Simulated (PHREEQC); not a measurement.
0.057 mol of Quartz (SiO2) reacts with 1 kg of water at 25 °C by the database's rate law, with 1.2 m² per mol, salt factor 1. O2 is buffered at 0.21 atm. The system is closed to CO2. Nothing may precipitate in this run.

Computed with PHREEQC (ion-association model, phreeqc.dat).

Question: Predict SI of Quartz at time (s) = 1.25e7, 3.75e7, 1.00e8.

Answer: 
```tsv
time (s)	SI of Quartz
1.25e7	-3.78
3.75e7	-3.30
1.00e8	-2.88
```

Species that the database lacks are ignored.
